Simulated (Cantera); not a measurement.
Standard-state values (1 bar) from the NASA 1993 polynomials, evaluated with Cantera. Values are per mole of reaction as written; species without (g) are pure solids or liquids, kept so even where they would boil at 1 bar.

Q: Between 573 and 923 K, where is each reaction favourable under standard conditions?
- S + K2CO3 + O3(g) ⇌ K2SO4 + CO2(g)

A: 
- S + K2CO3 + O3(g) ⇌ K2SO4 + CO2(g): ΔG° is -799 kJ at 573 K and -780 kJ at 923 K; it stays negative (K > 1). ΔH° is -825 kJ and ΔS° -49 J/K at 923 K.
